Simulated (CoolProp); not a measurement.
Properties of CF3OCH3 (HFE-143m) along the isotherm 146.85 °C.

Computed with CoolProp (reference Helmholtz-energy equation of state, Akasaka 2012).

```tsv
p (kPa)	phase	cp (kJ/(kg K))	cv (kJ/(kg K))
22.8	gas	1.120	1.037
51.8	gas	1.122	1.037
118	gas	1.125	1.038
268	gas	1.133	1.041
611	gas	1.152	___
1390	gas	1.203	1.062
3160	gas	1.393	1.098
7200	supercritical	___	___
```

Q: What belongs in the gaps?

A: 
- 611, cv (kJ/(kg K)): 1.047
- 7200, cp (kJ/(kg K)): 2.385
- 7200, cv (kJ/(kg K)): 1.150
